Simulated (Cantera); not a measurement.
A Cantera script and what it prints.

```python
import numpy as np
import cantera as ct

gas_names = """
    CL CLO CL2 H HCL HOCL HO2 H2 H2O H2O2 O OH O2 O3 Si SiCL SiCL2 SiCL3 SiCL4 SiH SiHCL3 SiH2 SiH2CL2
    SiH3 SiH3CL SiH4 SiO SiO2 Si2 Si3
""".split()
cond_names = """
    H2O(s) H2O(L) Si(cr) Si(L) SiO2(Lqz) SiO2(hqz) SiO2(L)
""".split()


def load(file, names, dense=False):
    # The tables refer to 1 bar. Condensed volumes are neglected.
    table = {s.name: s for s in ct.Species.list_from_file(file)}
    out = []
    for n in names:
        d = dict(table[n].input_data)
        d["thermo"] = dict(d["thermo"], **{"reference-pressure": 1e5})
        if dense:
            d["equation-of-state"] = {"model": "constant-volume", "density": "1e6 g/cm^3"}
        out.append(ct.Species.from_dict(d))
    return out


gas = ct.Solution(thermo="ideal-gas", species=load("nasa_gas.yaml", gas_names))
cond = {s.name: ct.Solution(thermo="fixed-stoichiometry", species=[s], name=s.name)
        for s in load("nasa_condensed.yaml", cond_names, dense=True)}
atoms = {
    'SiH2Cl2': {'Si': 1, 'H': 2, 'CL': 2},
    'O3': {'O': 3},
    'H2': {'H': 2},
}
top_T = {}  # K; cautious upper limits of use, not melting points


def equilibrate(T, P, feed):
    n = {}
    for name, mol in feed.items():
        for a, k in atoms[name].items():
            n[a] = n.get(a, 0.0) + k * mol
    gas.TPX = T, P, n
    mass = sum(n.values()) * gas.mean_molecular_weight
    gas.equilibrate("TP")
    valid = [c for c in cond.values() if c.min_temp <= T <= top_T.get(c.name, c.max_temp)]
    mix = ct.Mixture([(gas, mass / gas.mean_molecular_weight)] + [(c, 0.0) for c in valid])
    mix.T, mix.P = T, P
    mix.equilibrate("TP", solver="vcs", rtol=1e-11, max_steps=5000)
    return mix


results = []
feed = {'SiH2Cl2': 1, 'O3': 4.2, 'H2': 34}  # mol
for P in [5, 26, 140, 710, 3700, 19000, 100000]:
    for T in [750, 850, 950, 1050, 1150, 1250, 1350, 1450, 1550, 1650, 1750, 1850, 1950, 2050]:
        mix = equilibrate(T, P, feed)
        results.append((T, P, feed, dict(zip(mix.species_names, mix.species_moles))))

for T, P, feed, n in results:
    print(f"{T:7g} {P:10.4g}  " + (" + ".join(c for c in cond_names if n.get(c, 0) > 1e-12) or "gas only"))
```

Output:

```
    750          5  SiO2(Lqz)
    850          5  SiO2(hqz)
    950          5  SiO2(hqz)
   1050          5  SiO2(hqz)
   1150          5  SiO2(hqz)
   1250          5  SiO2(hqz)
   1350          5  SiO2(hqz)
   1450          5  SiO2(hqz)
   1550          5  SiO2(hqz)
   1650          5  SiO2(hqz)
   1750          5  gas only
   1850          5  gas only
   1950          5  gas only
   2050          5  gas only
    750         26  SiO2(Lqz)
    850         26  SiO2(hqz)
    950         26  SiO2(hqz)
   1050         26  SiO2(hqz)
   1150         26  SiO2(hqz)
   1250         26  SiO2(hqz)
   1350         26  SiO2(hqz)
   1450         26  SiO2(hqz)
   1550         26  SiO2(hqz)
   1650         26  SiO2(hqz)
   1750         26  SiO2(L)
   1850         26  gas only
   1950         26  gas only
   2050         26  gas only
    750        140  SiO2(Lqz)
    850        140  SiO2(hqz)
    950        140  SiO2(hqz)
   1050        140  SiO2(hqz)
   1150        140  SiO2(hqz)
   1250        140  SiO2(hqz)
   1350        140  SiO2(hqz)
   1450        140  SiO2(hqz)
   1550        140  SiO2(hqz)
   1650        140  SiO2(hqz)
   1750        140  SiO2(L)
   1850        140  SiO2(L)
   1950        140  gas only
   2050        140  gas only
    750        710  SiO2(Lqz)
    850        710  SiO2(hqz)
    950        710  SiO2(hqz)
   1050        710  SiO2(hqz)
   1150        710  SiO2(hqz)
   1250        710  SiO2(hqz)
   1350        710  SiO2(hqz)
   1450        710  SiO2(hqz)
   1550        710  SiO2(hqz)
   1650        710  SiO2(hqz)
   1750        710  SiO2(L)
   1850        710  SiO2(L)
   1950        710  SiO2(L)
   2050        710  gas only
    750       3700  SiO2(Lqz)
    850       3700  SiO2(hqz)
    950       3700  SiO2(hqz)
   1050       3700  SiO2(hqz)
   1150       3700  SiO2(hqz)
   1250       3700  SiO2(hqz)
   1350       3700  SiO2(hqz)
   1450       3700  SiO2(hqz)
   1550       3700  SiO2(hqz)
   1650       3700  SiO2(hqz)
   1750       3700  SiO2(L)
   1850       3700  SiO2(L)
   1950       3700  SiO2(L)
   2050       3700  SiO2(L)
    750    1.9e+04  SiO2(Lqz)
    850    1.9e+04  SiO2(hqz)
    950    1.9e+04  SiO2(hqz)
   1050    1.9e+04  SiO2(hqz)
   1150    1.9e+04  SiO2(hqz)
   1250    1.9e+04  SiO2(hqz)
   1350    1.9e+04  SiO2(hqz)
   1450    1.9e+04  SiO2(hqz)
   1550    1.9e+04  SiO2(hqz)
   1650    1.9e+04  SiO2(hqz)
   1750    1.9e+04  SiO2(L)
   1850    1.9e+04  SiO2(L)
   1950    1.9e+04  SiO2(L)
   2050    1.9e+04  SiO2(L)
    750      1e+05  SiO2(Lqz)
    850      1e+05  SiO2(hqz)
    950      1e+05  SiO2(hqz)
   1050      1e+05  SiO2(hqz)
   1150      1e+05  SiO2(hqz)
   1250      1e+05  SiO2(hqz)
   1350      1e+05  SiO2(hqz)
   1450      1e+05  SiO2(hqz)
   1550      1e+05  SiO2(hqz)
   1650      1e+05  SiO2(hqz)
   1750      1e+05  SiO2(L)
   1850      1e+05  SiO2(L)
   1950      1e+05  SiO2(L)
   2050      1e+05  SiO2(L)
```

Cantera equilibrium calculation (NASA polynomials, part measured and part estimated; ideal gas, pure solids and liquids). The tables' values for SiCl3 are old estimates. The tables hold silica as quartz up to 1696 K and as liquid above; real silica turns to tridymite and cristobalite and melts near 1996 K.
